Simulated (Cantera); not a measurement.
Input (Python, Cantera) and output of one run.

```python
import numpy as np
import cantera as ct

gas_names = [...]  # 91 gases of nasa_gas.yaml made of C, Cl, H
cond_names = """
    C(gr) C6H6(L) C7H8(L) C8H18(L),n-octa
""".split()


# ... load() reads the species with a 1 bar reference pressure and builds the phases ...
atoms = {
    'CCl4': {'C': 1, 'CL': 4},
    'CH4': {'C': 1, 'H': 4},
}
top_T = {'C(gr)': 4500}  # K; cautious upper limits of use, not melting points


# ... equilibrate(T, P, feed) seeds the gas with the atoms and calls Mixture.equilibrate('TP', solver="vcs", rtol=1e-11, max_steps=5000) ...
results = []
T = 2300  # K
P = 6300  # Pa
for m in [0.16, 0.22, 0.29, 0.35, 0.41, 0.47, 0.54, 0.6, 0.66, 0.72, 0.79, 0.85, 0.91]:
    feed = {'CCl4': 1, 'CH4': m}  # mol
    mix = equilibrate(T, P, feed)
    results.append((T, P, feed, dict(zip(mix.species_names, mix.species_moles))))

top = {s: max(r[3][s] / sum(r[3][g] for g in gas_names) for r in results) for s in gas_names}
cols = sorted((s for s in top if top[s] > 1e-06), key=lambda s: -top[s])[:8]
seen = [c for c in cond_names if any(r[3].get(c, 0) > 1e-12 for r in results)]
print("log10 of partial pressures in bar; condensed amounts in mol")
print(f"{'n(CH4)':>10s}" + "".join(f"{s[:9]:>10s}" for s in cols + seen))
for T, P, feed, n in results:
    ng = sum(n[g] for g in gas_names)
    print(f"{feed['CH4']:10.4g}" + "".join(f"{np.log10(max(n[s] / ng * P / 1e5, 1e-99)):10.3f}" for s in cols)
          + "".join(f"{n.get(c, 0):10.4g}" for c in seen))
```

It prints:

```
log10 of partial pressures in bar; condensed amounts in mol
    n(CH4)        CL       HCL        H2       CL2         H C2H2,acet     C2CL2     C2HCL     C(gr)
      0.16    -1.283    -1.993    -5.733    -3.170    -4.881    -8.098    -5.633    -6.451      1.16
      0.22    -1.315    -1.855    -5.394    -3.234    -4.711    -7.759    -5.697    -6.313      1.22
      0.29    -1.355    -1.736    -5.075    -3.315    -4.552    -7.440    -5.778    -6.194      1.29
      0.35    -1.393    -1.655    -4.838    -3.391    -4.433    -7.202    -5.854    -6.114      1.35
      0.41    -1.435    -1.588    -4.619    -3.474    -4.324    -6.984    -5.937    -6.046      1.41
      0.47    -1.481    -1.529    -4.411    -3.565    -4.220    -6.776    -6.029    -5.988      1.47
      0.54    -1.540    -1.471    -4.174    -3.685    -4.101    -6.538    -6.149    -5.929      1.54
       0.6    -1.599    -1.427    -3.969    -3.802    -3.999    -6.333    -6.266    -5.885       1.6
      0.66    -1.666    -1.387    -3.758    -3.935    -3.893    -6.122    -6.399    -5.846      1.66
      0.72    -1.742    -1.353    -3.536    -4.088    -3.782    -5.901    -6.551    -5.811      1.72
      0.79    -1.845    -1.320    -3.264    -4.294    -3.646    -5.628    -6.757    -5.778     1.789
      0.85    -1.943    -1.298    -3.024    -4.490    -3.526    -5.388    -6.954    -5.757     1.849
      0.91    -2.043    -1.285    -2.796    -4.691    -3.412    -5.161    -7.154    -5.743     1.909
```

Equilibrium computed with Cantera from the NASA thermochemical tables; the gas is ideal and each condensed phase is pure.
